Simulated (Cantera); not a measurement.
An adiabatic, constant-pressure homogeneous reactor starts with C2H4 : O2 : N2 = 1 : 7.5 : 28.2 (molar parts), equivalence ratio 0.40, at 1275 K and 11.0 bar. Integrator tolerance rtol = 1e-08.

Computed with Cantera and GRI-Mech 3.0 (53 species, 325 reactions). GRI-Mech 3.0 was tuned for natural gas; its chemistry of ethylene as a main component is partial and can be far from experiment.

Question: What does this change do: C2H4 1 to 2.7 parts?

Answer: 
```csv
quantity,before,after
time of steepest temperature rise,0.196 ms,0.170 ms
temperature at 0.400 s,2200 K,2926 K
equilibrium temperature,2200 K,2926 K
x(C2H4) at 0.400 s,<1e-12 (gas-phase equilibrium <1e-12),<1e-12 (gas-phase equilibrium <1e-12)
x(O2) at 0.400 s,0.117 (gas-phase equilibrium 0.117),0.0110 (gas-phase equilibrium 0.0110)
x(CH2CO) at 0.400 s,<1e-12 (gas-phase equilibrium <1e-12),<1e-12 (gas-phase equilibrium <1e-12)
x(CO2) at 0.400 s,0.0542 (gas-phase equilibrium 0.0542),0.0779 (gas-phase equilibrium 0.0779)
x(H2) at 0.400 s,5.40e-5 (gas-phase equilibrium 5.40e-5),0.0116 (gas-phase equilibrium 0.0116)
```
